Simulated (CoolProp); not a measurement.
A single-stage vapour-compression cycle with R1234yf: evaporating at 236.15 K (dew point), condensing at 273.15 K (bubble point), superheat 5 K, subcooling 0 K, compressor efficiency 0.9, no pressure losses. Each further row changes one setting.

Values from CoolProp's reference Helmholtz-energy equation of state, Lemmon 2022.

```tsv
case	cooling COP	pressure ratio	discharge temperature (K)	refrigerating effect (kJ/kg)	volumetric capacity (kJ/m³)
as stated	4.86	4.40	282.2	143	602
evaporating temperature 241.15 K	5.87	3.49	281.2	146	766
condensing temperature 268.15 K	5.78	3.70	277.1	149	630
subcooling 5 K	5.08	4.40	282.2	149	630
superheat 15 K	4.90	4.40	292.4	151	608
compressor efficiency 0.8	4.32	4.40	286.2	143	602
```
